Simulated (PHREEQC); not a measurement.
PHREEQC input (ion-association model, phreeqc.dat):

```
SOLUTION 1
  temp 25
  units mmol/kgw
  pH 7 charge
  Cl 7
  Ba 3.5
  S(6) 0.21
  Na 0.42
END
```

Output (species under 1e-12 mol/kgw left out):

```
Initial solution 1.

-----------------------------Solution composition------------------------------

	Elements           Molality       Moles

	Ba                3.500e-03   3.500e-03
	Cl                7.000e-03   7.000e-03
	Na                4.200e-04   4.200e-04
	S(6)              2.100e-04   2.100e-04

----------------------------Description of solution----------------------------

                                       pH  =   6.994      Charge balance
                                       pe  =   4.000
    Specific Conductance (µS/cm,  25°C)  = 907
                        Density (g/cm³)  =   0.99771
                               Volume (L)  =   1.00305
                        Activity of water  =   1.000
                 Ionic strength (mol/kgw)  =   1.077e-02
                       Mass of water (kg)  =   1.000e+00
                 Total alkalinity (eq/kg)  =   6.405e-19
                       Temperature (°C)  =  25.00
                  Electrical balance (eq)  =  -5.421e-18
 Percent error, 100*(Cat-|An|)/(Cat+|An|)  =  -0.00
                               Iterations  =   4
                                  Total H  = 1.110124e+02
                                  Total O  = 5.550706e+01

----------------------------Distribution of species----------------------------

                                               Log       Log       Log    mole V
   Species          Molality    Activity  Molality  Activity     Gamma  cm³/mol

   OH-             1.113e-07   9.983e-08    -6.953    -7.001    -0.047     -4.03
   H+              1.113e-07   1.014e-07    -6.954    -6.994    -0.041      0.00
   H2O             5.551e+01   9.998e-01     1.744    -0.000     0.000     18.07
Ba            3.500e-03
   Ba+2            3.411e-03   2.229e-03    -2.467    -2.652    -0.185    -12.52
   BaSO4           8.883e-05   8.905e-05    -4.051    -4.050     0.001     (0)
   BaOH+           8.269e-10   7.451e-10    -9.083    -9.128    -0.045     (0)
Cl            7.000e-03
   Cl-             7.000e-03   6.283e-03    -2.155    -2.202    -0.047     18.14
Na            4.200e-04
   Na+             4.198e-04   3.780e-04    -3.377    -3.423    -0.046     -1.37
   NaSO4-          1.674e-07   1.510e-07    -6.776    -6.821    -0.045     14.36
S(6)          2.100e-04
   SO4-2           1.210e-04   7.970e-05    -3.917    -4.099    -0.181     14.78
   BaSO4           8.883e-05   8.905e-05    -4.051    -4.050     0.001     (0)
   NaSO4-          1.674e-07   1.510e-07    -6.776    -6.821    -0.045     14.36
   HSO4-           8.738e-10   7.854e-10    -9.059    -9.105    -0.046     40.34

------------------------------Saturation indices-------------------------------

  Phase               SI** log IAP   log K(298 K,   1 atm)

  Barite            3.09     -6.75   -9.84  BaSO4
  H2(g)           -22.04    -25.14   -3.10  H2
  H2O(g)           -1.50     -0.00    1.50  H2O
  Halite           -7.19     -5.62    1.57  NaCl
  O2(g)           -39.21    -42.10   -2.89  O2

**For a gas, SI = log10(fugacity). Fugacity = pressure * phi / 1 atm.
  For ideal gases, phi = 1.
```

No solid was allowed to form. The solution is supersaturated, for example in Barite, so a real one may precipitate; this is no full list. Complexes and solids missing from the database can't appear. Rows of some solids may be left out of the saturation table. The pe isn't typed and stays at its default of 4, so the indices of metals, sulfur and redox gases mean little.
